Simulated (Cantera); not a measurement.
Feed: 1 mol CF₄, held at 26.0 mbar.

These are equilibrium values from Cantera (NASA tables, ideal gas, pure condensed phases), not measurements of a reactor. Candidate condensed phases: C; 13 gas species. Gases not in the tables: C₂F₆ and larger saturated fluorocarbons. Equilibrium is a limit: real reactors are often held back by kinetics, nucleation or transport. All values below are at 1648 K.

Base state: CF₄ 0.999, F 0.000761, CF₂ 0.000302, CF₃ 0.000156 (mole fractions); condensed: gas only.

Problem. What changes in the equilibrium state with this change: CF₄ replaced by CHF₃?

Solution. 
```
species             before     after
----------------  --------  --------
HF                       0     0.666
CF₄                  0.999     0.332
CF₂               0.000302   0.00114
F                 0.000761  0.000226
CF₃               0.000156  0.000175
C(graphite), mol         0     0.499
```
Further candidate phases: C₆H₆, C₇H₈, C₈H₁₈.
